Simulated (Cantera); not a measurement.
Cantera with NASA thermochemical tables; ideal gases at 1 bar, condensed phases pure. Values are per mole of reaction as written; species without (g) are pure solids or liquids, kept so even where they would boil at 1 bar.

8 NO(g) + 2 CrN → 5 N₂O(g) + Cr₂O₃

| T (K) | ΔH° (kJ) | ΔS° (J/K) | ΔG° (kJ) | log10 K |
|---|---|---|---|---|
| 625 | … | … | … | … |
| 725 | -1222.2 | -582.6 | -799.8 | 57.62 |
| 825 | -1220.1 | -580.0 | -741.6 | 46.96 |
| 925 | -1217.8 | -577.4 | -683.8 | 38.61 |
| 1025 | … | … | … | … |

What belongs in the gaps?


- 625, ΔH° (kJ): -1223.8
- 625, ΔS° (J/K): -585.0
- 625, ΔG° (kJ): -858.2
- 625, log10 K: 71.72
- 1025, ΔH° (kJ): -1215.4
- 1025, ΔS° (J/K): -574.8
- 1025, ΔG° (kJ): -626.2
- 1025, log10 K: 31.91
